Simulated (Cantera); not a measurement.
Cantera with NASA thermochemical tables; ideal gases at 1 bar, condensed phases pure. Values are per mole of reaction as written; species without (g) are pure solids or liquids, kept so even where they would boil at 1 bar.

O₂(g) + 2 Cs(g) + 2 H(g) → 2 CsOH

| T (K) | ΔH° (kJ) | ΔS° (J/K) | ΔG° (kJ) | log10 K | condensed phases |
|---|---|---|---|---|---|
| 300 | ? | ? | ? | ? | CsOH(s) |
| 673 | -1382.5 | -508.6 | -1040.2 | 80.74 | CsOH(l) |
| 748 | ? | ? | ? | ? | CsOH(l) |
| 823 | -1375.5 | -499.2 | -964.7 | 61.23 | CsOH(l) |
| 898 | -1372.1 | -495.2 | -927.4 | 53.94 | CsOH(l) |
| 973 | -1368.7 | -491.6 | -890.4 | 47.80 | CsOH(l) |
| 1048 | -1365.3 | -488.2 | -853.6 | 42.55 | CsOH(l) |
| 1123 | -1361.9 | -485.1 | -817.1 | 38.01 | CsOH(l) |

Q: Some entries are withheld; supply them.

A: 
- 300, ΔH° (kJ): -1422.4
- 300, ΔS° (J/K): -588.2
- 300, ΔG° (kJ): -1246.0
- 300, log10 K: 216.94
- 748, ΔH° (kJ): -1379.0
- 748, ΔS° (J/K): -503.7
- 748, ΔG° (kJ): -1002.3
- 748, log10 K: 69.99
